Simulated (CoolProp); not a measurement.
A single-stage vapour-compression cycle with R1234yf: evaporating at 295.15 K (dew point), condensing at 359.15 K (bubble point), superheat 8 K, subcooling 5 K, compressor efficiency 0.85, no pressure losses. Each further row changes one setting.

Values from CoolProp's reference Helmholtz-energy equation of state, Lemmon 2022.

```
case                              cooling COP  pressure ratio  discharge temperature (K)  refrigerating effect (kJ/kg)  volumetric capacity (kJ/m³)
--------------------------------  -----------  --------------  -------------------------  ----------------------------  ---------------------------
as stated                                2.04            4.54                      367.9                          64.1                         2120
evaporating temperature 300.15 K         2.37            3.94                      368.0                          67.3                         2570
condensing temperature 354.15 K          2.48            4.10                      362.5                          73.2                         2420
subcooling 10 K                          2.36            4.54                      367.9                          73.9                         2450
superheat 18 K                           2.20            4.54                      375.5                          74.3                         2330
compressor efficiency 0.75               1.80            4.54                      370.3                          64.1                         2120
```
